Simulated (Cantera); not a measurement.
Cantera run:

```python
import numpy as np
import cantera as ct

gas_names = """
    C CCL CCL2 CCL3 CCL4 CH CHCL CHCL3 CH2 CH2CL2 CH3 CH3CL CH4 C2 C2CL2 C2CL4 C2CL6 C2H C2HCL
    C2H2,acetylene C2H2,vinylidene C2H3,vinyl C2H4 C2H5 C2H6 C3 C3H3,propargyl C3H4,allene C3H4,propyne
    C3H4,cyclo- C3H5,allyl C3H6,propylene C3H6,cyclo- C3H7,n-propyl C3H7,i-propyl C3H8 C4 C4H2
    C4H4,1,3-cyclo- C4H6,butadiene C4H6,2-butyne C4H6,cyclo- C4H8,1-butene C4H8,cis2-buten
    C4H8,tr2-butene C4H8,isobutene C4H8,cyclo- C4H9,n-butyl C4H9,i-butyl C4H9,s-butyl C4H9,t-butyl
    C4H10,isobutane C4H10,n-butane C5 C5H6,1,3cyclo- C5H8,cyclo- C5H10,1-pentene C5H10,cyclo-
    C5H11,pentyl C5H11,t-pentyl C5H12,n-pentane C5H12,i-pentane CH3C(CH3)2CH3 C6H2 C6H5,phenyl C6H6
    C6H10,cyclo- C6H12,1-hexene C6H12,cyclo- C6H13,n-hexyl C7H7,benzyl C7H8 C7H14,1-heptene
    C7H15,n-heptyl C7H16,n-heptane C8H8,styrene C8H10,ethylbenz C8H16,1-octene C8H17,n-octyl
    C8H18,isooctane C8H18,n-octane C9H19,n-nonyl C10H8,naphthale C10H21,n-decyl C12H9,o-bipheny
    C12H10,bipheny CL CL2 H HCL H2
""".split()
cond_names = """
    C(gr) C6H6(L) C7H8(L) C8H18(L),n-octa
""".split()


def load(file, names, dense=False):
    # The tables refer to 1 bar. Condensed volumes are neglected.
    table = {s.name: s for s in ct.Species.list_from_file(file)}
    out = []
    for n in names:
        d = dict(table[n].input_data)
        d["thermo"] = dict(d["thermo"], **{"reference-pressure": 1e5})
        if dense:
            d["equation-of-state"] = {"model": "constant-volume", "density": "1e6 g/cm^3"}
        out.append(ct.Species.from_dict(d))
    return out


gas = ct.Solution(thermo="ideal-gas", species=load("nasa_gas.yaml", gas_names))
cond = {s.name: ct.Solution(thermo="fixed-stoichiometry", species=[s], name=s.name)
        for s in load("nasa_condensed.yaml", cond_names, dense=True)}
atoms = {
    'CCl4': {'C': 1, 'CL': 4},
    'H2': {'H': 2},
}
top_T = {'C(gr)': 4500}  # K; cautious upper limits of use, not melting points


def equilibrate(T, P, feed):
    n = {}
    for name, mol in feed.items():
        for a, k in atoms[name].items():
            n[a] = n.get(a, 0.0) + k * mol
    gas.TPX = T, P, n
    mass = sum(n.values()) * gas.mean_molecular_weight
    gas.equilibrate("TP")
    valid = [c for c in cond.values() if c.min_temp <= T <= top_T.get(c.name, c.max_temp)]
    mix = ct.Mixture([(gas, mass / gas.mean_molecular_weight)] + [(c, 0.0) for c in valid])
    mix.T, mix.P = T, P
    mix.equilibrate("TP", solver="vcs", rtol=1e-11, max_steps=5000)
    return mix


results = []
feed = {'CCl4': 1, 'H2': 3.2}  # mol
T = 800  # K
P = 5000  # Pa
mix = equilibrate(T, P, feed)
results.append((T, P, feed, dict(zip(mix.species_names, mix.species_moles))))
x = sorted(zip(gas.X, gas.species_names), reverse=True)
print(f"T = {T:g} K  P = {P:g} Pa  gas = {mix.phase_moles(0):.4g} mol")
print("   x: " + "  ".join(f"{s} {v:.3e}" for v, s in x if v > 0.001))
print("   condensed (mol): " + ("  ".join(f"{mix.phase(i).name} {mix.phase_moles(i):.4g}"
      for i in range(1, mix.n_phases) if mix.phase_moles(i) > 1e-12) or "none"))
```

It prints:

```
T = 800 K  P = 5000 Pa  gas = 5.182 mol
   x: HCL 7.718e-01  H2 2.248e-01  CH4 3.395e-03
   condensed (mol): C(gr) 0.9824
```

Method: chemical equilibrium by Gibbs-energy minimisation in Cantera with the NASA 1993 tables (ideal gas, pure condensed phases).
